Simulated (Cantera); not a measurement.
Charge: 1 mol Ti(NMe2)4, 2.7 mol O2, 230 mol N2.

These are equilibrium values from Cantera (NASA tables, ideal gas, pure condensed phases), not measurements of a reactor. Candidate condensed phases: C, C6H6, C7H8, C8H18, H2O, Ti, TiC, TiN, TiO, TiO2, Ti2O3, Ti3O5, Ti4O7; 139 gas species. The feed counts by its element totals alone. Mutual solubility and eutectic melting of coexisting phases are not modelled. TiN, TiC: taken at fixed stoichiometry. Condensed phases not in the tables: solid solutions among these carbides, nitrides and lower oxides. Rates play no part.

Task: What condenses at these points (T in K, P in Pa): (1598, 100000); (1548, 100000); (1148, 100000); (1498, 28); (1098, 10); (1598, 220); (1098, 100000)?

Result: 
| T (K) | P in Pa | condensed phases | Ti condensed (%) |
|---|---|---|---|
| 1598 | 100000 | C + TiN | 100.0 |
| 1548 | 100000 | C + TiN | 100.0 |
| 1148 | 100000 | C + TiN + TiO2 | 100.0 |
| 1498 | 28 | C + TiC | 100.0 |
| 1098 | 10 | C + TiN | 100.0 |
| 1598 | 220 | C + TiC | 100.0 |
| 1098 | 100000 | C + TiO2 | 100.0 |
